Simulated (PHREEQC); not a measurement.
Part of a PHREEQC output (ion-association model, phreeqc.dat) (species under 1e-09 mol/kgw left out):

```
Initial solution 1.

-----------------------------Solution composition------------------------------

	Elements           Molality       Moles

	Al                2.800e-02   2.800e-02
	N(5)              8.400e-02   8.400e-02

----------------------------Description of solution----------------------------

                                       pH  =   3.507      Charge balance
                                       pe  =   4.000
    Specific Conductance (µS/cm,  25°C)  = 7591
                        Density (g/cm³)  =   1.00163
                               Volume (L)  =   1.00433
                        Activity of water  =   0.998
                 Ionic strength (mol/kgw)  =   1.672e-01
                       Mass of water (kg)  =   1.000e+00
                 Total alkalinity (eq/kg)  =  -1.350e-15
                       Temperature (°C)  =  25.00
                  Electrical balance (eq)  =   6.117e-15
 Percent error, 100*(Cat-|An|)/(Cat+|An|)  =   0.00
                               Iterations  =  12
                                  Total H  = 1.110132e+02
                                  Total O  = 5.575860e+01

----------------------------Distribution of species----------------------------

                                               Log       Log       Log    mole V
   Species          Molality    Activity  Molality  Activity     Gamma  cm³/mol

   H+              3.868e-04   3.112e-04    -3.413    -3.507    -0.094      0.00
   H2O             5.551e+01   9.981e-01     1.744    -0.001     0.000     18.07
Al            2.800e-02
   Al+3            2.762e-02   3.903e-03    -1.559    -2.409    -0.850    -40.90
   AlOH+2          3.785e-04   1.243e-04    -3.422    -3.905    -0.484    -26.98
   Al(OH)2+        4.128e-06   3.125e-06    -5.384    -5.505    -0.121     (0)
   Al(OH)3         1.421e-09   1.477e-09    -8.847    -8.831     0.017     (0)
N(5)          8.400e-02
   NO3-            8.400e-02   5.965e-02    -1.076    -1.224    -0.149     29.86

------------------------------Saturation indices-------------------------------

  Phase               SI** log IAP   log K(298 K,   1 atm)

  Al(OH)3(a)       -2.69      8.11   10.80  Al(OH)3
  Gibbsite         -0.00      8.11    8.11  Al(OH)3
  H2(g)           -15.06    -18.16   -3.10  H2
  H2O(g)           -1.50     -0.00    1.50  H2O
  O2(g)           -53.16    -56.05   -2.89  O2

**For a gas, SI = log10(fugacity). Fugacity = pressure * phi / 1 atm.
  For ideal gases, phi = 1.
```

Question: What share of the Al does its main species hold, and what mean charge does dissolved Al carry?

Answer: Al+3 holds 99 % of the Al; over all its species the charge per Al is 2.99.

This is a speciation only: nothing precipitates in the calculation. Complexes and solids missing from the database can't appear. Rows of some solids may be left out of the saturation table. The pe isn't typed and stays at its default of 4, so the indices of metals, sulfur and redox gases mean little.
